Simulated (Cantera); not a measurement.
A freely propagating, adiabatic, planar premixed flame of 4.61 % C2H4, 20.3 % O2, 75.1 % N2, equivalence ratio 0.68, unburnt at 575 K and 10.0 bar; mixture-averaged transport, grid criteria slope 0.08 and curve 0.16, no radiation.

Computed with Cantera and GRI-Mech 3.0 (53 species, 325 reactions). GRI-Mech 3.0 was tuned for natural gas; its chemistry of ethylene as a main component is partial and can be far from experiment. Burning velocities carry a grid error of a few per cent, more on coarse grids.

**Question.** Predict: laminar burning velocity; thermal thickness; peak x(CO).

**Answer.** 
| Quantity | Value |
|---|---|
| laminar burning velocity | 76.7 cm/s |
| thermal thickness | 0.0457 mm |
| peak x(CO) | 0.0449 |
